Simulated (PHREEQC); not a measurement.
Part of a PHREEQC output (ion-association model, wateq4f.dat) (species under 1e-09 mol/kgw left out):

```
Initial solution 1.

-----------------------------Solution composition------------------------------

	Elements           Molality       Moles

	Cl                5.100e-05   5.100e-05
	Cs                2.100e-02   2.100e-02
	F                 2.220e-02   2.220e-02

----------------------------Description of solution----------------------------

                                       pH  =   4.386      Charge balance
                                       pe  =   4.000
                        Activity of water  =   0.999
                 Ionic strength (mol/kgw)  =   2.105e-02
                       Mass of water (kg)  =   1.000e+00
                 Total alkalinity (eq/kg)  =  -1.251e-03
                       Temperature (°C)  =  25.00
                  Electrical balance (eq)  =  -1.762e-15
 Percent error, 100*(Cat-|An|)/(Cat+|An|)  =  -0.00
                               Iterations  =   7
                                  Total H  = 1.110137e+02
                                  Total O  = 5.550622e+01

----------------------------Distribution of species----------------------------

                                               Log       Log       Log    mole V
   Species          Molality    Activity  Molality  Activity     Gamma  cm³/mol

   H+              4.633e-05   4.113e-05    -4.334    -4.386    -0.052      0.00
   H2O             5.551e+01   9.993e-01     1.744    -0.000     0.000     18.07
Cl            5.100e-05
   Cl-             5.100e-05   4.410e-05    -4.292    -4.356    -0.063     (0)
Cs            2.100e-02
   Cs+             2.100e-02   1.823e-02    -1.678    -1.739    -0.061     (0)
F             2.220e-02
   F-              2.091e-02   1.807e-02    -1.680    -1.743    -0.063     (0)
   HF              1.109e-03   1.114e-03    -2.955    -2.953     0.002     (0)
   HF2-            8.938e-05   7.724e-05    -4.049    -4.112    -0.063     (0)
   H2F2            3.220e-06   3.235e-06    -5.492    -5.490     0.002     (0)

------------------------------Saturation indices-------------------------------

  Phase               SI** log IAP   log K(298 K,   1 atm)

  H2(g)           -16.77    -19.92   -3.15  H2
  H2O(g)           -1.51     -0.00    1.51  H2O
  O2(g)           -49.64    -52.54   -2.89  O2

**For a gas, SI = log10(fugacity). Fugacity = pressure * phi / 1 atm.
  For ideal gases, phi = 1.
```

Question: What share of the F does its main species hold, and what mean charge does dissolved F carry?

Answer: F- holds 94 % of the F; over all its species the charge per F is -0.95.

No solid was allowed to form. Rows of some solids may be left out of the saturation table. The pe isn't typed and stays at its default of 4, so the indices of metals, sulfur and redox gases mean little.
